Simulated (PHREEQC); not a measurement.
Predominance of Mn at 25 °C: total Mn 0.0001 mol/kgw, in an inert sodium salt; pH is set by adding NaOH or an inert acid, and the ionic strength runs from 0.10 to 0.24 mol/kgw over the map. No CO2 enters from the air. The second axis is pe, inside the stability field of water, with full redox equilibrium. Solids allowed: Pyrochroite, Pyrolusite, Manganite, Hausmannite, Bixbyite. Others were left out.  Each point names the form that holds most of the Mn.

The numbers come from PHREEQC with the ion-association model, wateq4f.dat.

Task: Which form predominates at each of these points? (1) pH 13, pe -10 (Eh -0.59 V); (2) pH 3, pe 0 (Eh 0.00 V); (3) pH 11, pe -7 (Eh -0.41 V).

Result: (1) Pyrochroite (solid); (2) Mn+2; (3) Pyrochroite (solid).

Phases and species missing from the database can't appear, and slow reactions may keep a real system off this map.
